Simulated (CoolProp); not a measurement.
A single-stage vapour-compression cycle with the fluid: evaporating at 291.15 K (dew point), condensing at 347.15 K (bubble point), superheat 10 K, subcooling 8 K, compressor efficiency 0.6, no pressure losses. The same conditions are run with several fluids, on thermodynamics alone (safety and materials aside).

Values from CoolProp's reference Helmholtz-energy equation of state of each fluid (R236FA: Pan 2012; R141b: Lemmon 2006; R21: Platzer 1990; diethyl ether: Thol 2014; R22: Kamei 1995; R134a: Tillner-Roth 1994). The equations of Platzer and Polt are older, rougher fits.

```json
[
 {"fluid": "R236FA", "cooling COP": "2.36", "pressure ratio": "5.06", "discharge temperature (K)": "360.3", "refrigerating effect (kJ/kg)": "96.2", "volumetric capacity (kJ/m³)": "1340"},
 {"fluid": "R141b", "cooling COP": "2.71", "pressure ratio": "6.01", "discharge temperature (K)": "386.9", "refrigerating effect (kJ/kg)": "180", "volumetric capacity (kJ/m³)": "519"},
 {"fluid": "R21", "cooling COP": "2.68", "pressure ratio": "5.21", "discharge temperature (K)": "416.7", "refrigerating effect (kJ/kg)": "189", "volumetric capacity (kJ/m³)": "1150"},
 {"fluid": "diethyl ether", "cooling COP": "2.61", "pressure ratio": "6.33", "discharge temperature (K)": "366.3", "refrigerating effect (kJ/kg)": "274", "volumetric capacity (kJ/m³)": "452"},
 {"fluid": "R22", "cooling COP": "2.28", "pressure ratio": "3.78", "discharge temperature (K)": "401.8", "refrigerating effect (kJ/kg)": "133", "volumetric capacity (kJ/m³)": "4570"},
 {"fluid": "R134a", "cooling COP": "2.30", "pressure ratio": "4.31", "discharge temperature (K)": "377.6", "refrigerating effect (kJ/kg)": "121", "volumetric capacity (kJ/m³)": "3000"}
]
```
